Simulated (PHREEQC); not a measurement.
Predominance of Fe at 25 °C: total Fe 0.001 mol/kgw, in an inert sodium salt; pH is set by adding NaOH or an inert acid, and the ionic strength runs from 0.013 to 0.16 mol/kgw over the map. No CO2 enters from the air. The second axis is log10 of total F in mol/kgw; Fe is present as Fe(3), under 0.21 atm of O2. Solids allowed: Goethite. Others were left out.  Each point names the form that holds most of the Fe.

Equilibrium calculation in PHREEQC: ion-association model, wateq4f.dat.

```
log total F | pH from 1 to 13 in steps of 0.75
  -2.6 | c  a  a  a  a  a  a  a  a  a  a  a  a  a  a  a  a
 -2.93 | c  a  a  a  a  a  a  a  a  a  a  a  a  a  a  a  a
 -3.27 | b  a  a  a  a  a  a  a  a  a  a  a  a  a  a  a  a
  -3.6 | b  a  a  a  a  a  a  a  a  a  a  a  a  a  a  a  a
 -3.93 | b  a  a  a  a  a  a  a  a  a  a  a  a  a  a  a  a
 -4.27 | b  a  a  a  a  a  a  a  a  a  a  a  a  a  a  a  a
  -4.6 | b  a  a  a  a  a  a  a  a  a  a  a  a  a  a  a  a
 -4.93 | b  a  a  a  a  a  a  a  a  a  a  a  a  a  a  a  a
 -5.27 | b  a  a  a  a  a  a  a  a  a  a  a  a  a  a  a  a
  -5.6 | b  a  a  a  a  a  a  a  a  a  a  a  a  a  a  a  a
 -5.93 | b  a  a  a  a  a  a  a  a  a  a  a  a  a  a  a  a
 -6.27 | b  a  a  a  a  a  a  a  a  a  a  a  a  a  a  a  a
  -6.6 | b  a  a  a  a  a  a  a  a  a  a  a  a  a  a  a  a
```

Key: a = Goethite (solid), b = Fe+3, c = FeF+2.

Phases and species missing from the database can't appear, and slow reactions may keep a real system off this map. Fluoro complexes past AlF4- and FeF3 are missing from the database.
